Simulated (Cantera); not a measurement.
A perfectly stirred reactor is fed with C₂H₆ : O₂ : N₂ = 0.0031 : 0.014 : 1 (molar parts), at 10.0 bar; it is held at 1075 K, and followed from long to short residence time.

Computed with Cantera and GRI-Mech 3.0 (53 species, 325 reactions).

x: mole fraction; the columns are a selection and need not sum to one.

```
τ (s)     x C₂H₆     x O₂    x C₂H₂    x CH₃       x H     x CH₂
------  --------  -------  --------  -------  --------  --------
1.3      1.92e-5  0.00378   2.34e-6  4.94e-8   2.70e-8  2.42e-11
0.55     3.25e-5  0.00419   3.60e-6  8.39e-8   5.09e-8  4.88e-11
0.23     5.63e-5  0.00481   5.64e-6  1.42e-7   8.89e-8  9.24e-11
0.098          ?        ?         ?        ?         ?  1.59e-10
0.041   0.000181  0.00691   1.31e-5  3.47e-7   1.95e-7  2.49e-10
0.017   0.000350  0.00856   1.75e-5  4.57e-7   2.32e-7  3.17e-10
0.0072  0.000784   0.0108   1.59e-5  4.07e-7   1.92e-7  2.14e-10
0.0030   0.00305   0.0138  3.80e-12  2.69e-8  1.08e-10    <1e-12
0.0013   0.00305   0.0138    <1e-12        ?  5.24e-11    <1e-12
```

Q: Fill in the missing entries.

A: 
- 0.098, x C₂H₆: 9.88e-5
- 0.098, x O₂: 0.00569
- 0.098, x C₂H₂: 8.74e-6
- 0.098, x CH₃: 2.28e-7
- 0.098, x H: 1.39e-7
- 0.0013, x CH₃: 3.18e-8
